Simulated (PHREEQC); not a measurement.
PHREEQC input (ion-association model, phreeqc.dat):

```
SOLUTION 1
  temp 25
  units mmol/kgw
  pH 7 charge
  F 2.7
  N(-3) 0.75
  Si 0.38
  C(4) 1 CO2(g) -1
END
```

Output (species under 1e-12 mol/kgw left out):

```
Initial solution 1.

-----------------------------Solution composition------------------------------

	Elements           Molality       Moles

	C(4)              3.403e-03   3.403e-03  Equilibrium with CO2(g)
	F                 2.700e-03   2.700e-03
	N(-3)             7.500e-04   7.500e-04
	Si                3.800e-04   3.800e-04

----------------------------Description of solution----------------------------

                                       pH  =   3.238      Charge balance
                                       pe  =   4.000
    Specific Conductance (µS/cm,  25°C)  = 319
                        Density (g/cm³)  =   0.99713
                               Volume (L)  =   1.00313
                        Activity of water  =   1.000
                 Ionic strength (mol/kgw)  =   1.450e-03
                       Mass of water (kg)  =   1.000e+00
                 Total alkalinity (eq/kg)  =  -1.950e-03
                       Total CO2 (mol/kg)  =   3.403e-03
                       Temperature (°C)  =  25.00
                  Electrical balance (eq)  =   2.898e-14
 Percent error, 100*(Cat-|An|)/(Cat+|An|)  =   0.00
                               Iterations  =   9
                                  Total H  = 1.110181e+02
                                  Total O  = 5.551415e+01

----------------------------Distribution of species----------------------------

                                               Log       Log       Log    mole V
   Species          Molality    Activity  Molality  Activity     Gamma  cm³/mol

   H+              6.015e-04   5.778e-04    -3.221    -3.238    -0.017      0.00
   OH-             1.828e-11   1.752e-11   -10.738   -10.757    -0.019     -4.10
   H2O             5.551e+01   9.999e-01     1.744    -0.000     0.000     18.07
C(4)          3.403e-03
   CO2             3.400e-03   3.401e-03    -2.469    -2.468     0.000     34.43
   HCO3-           2.730e-06   2.618e-06    -5.564    -5.582    -0.018     24.69
   (CO2)2          2.122e-07   2.123e-07    -6.673    -6.673     0.000     68.87
F             2.700e-03
   F-              1.147e-03   1.099e-03    -2.940    -2.959    -0.019     -1.31
   HF              9.518e-04   9.521e-04    -3.021    -3.021     0.000     12.50
   SiF6-2          9.883e-05   8.352e-05    -4.005    -4.078    -0.073     42.60
   HF2-            4.188e-06   4.014e-06    -5.378    -5.396    -0.018     22.07
N(-3)         7.500e-04
   NH4+            7.500e-04   7.182e-04    -3.125    -3.144    -0.019     17.97
   NH3             7.081e-10   7.084e-10    -9.150    -9.150     0.000     24.42
Si            3.800e-04
   H4SiO4          2.812e-04   2.813e-04    -3.551    -3.551     0.000     52.08
   SiF6-2          9.883e-05   8.352e-05    -4.005    -4.078    -0.073     42.60
   H3SiO4-         7.490e-11   7.178e-11   -10.125   -10.144    -0.018     27.98

------------------------------Saturation indices-------------------------------

  Phase               SI** log IAP   log K(298 K,   1 atm)

  Chalcedony        0.00     -3.55   -3.55  SiO2
  CO2(g)           -1.00     -2.47   -1.47  CO2	 Pressure   0.1 atm, phi 0.999
  H2(g)           -14.53    -17.63   -3.10  H2
  H2O(g)           -1.50     -0.00    1.50  H2O
  NH3(g)          -10.95     -9.15    1.80  NH3
  O2(g)           -54.23    -57.13   -2.89  O2
  Quartz            0.43     -3.55   -3.98  SiO2
  SiO2(a)          -0.84     -3.55   -2.71  SiO2

**For a gas, SI = log10(fugacity). Fugacity = pressure * phi / 1 atm.
  For ideal gases, phi = 1.
```

No solid was allowed to form. Saturation is exceeded, for instance for Quartz (slow to form); the values hold only as long as no solid forms. SiF6-2 is the database's only silicon fluoride. Rows of some solids may be left out of the saturation table. The pe isn't typed and stays at its default of 4, so the indices of metals, sulfur and redox gases mean little. The printed conductance leaves out ions that have no diffusion coefficient in the database.
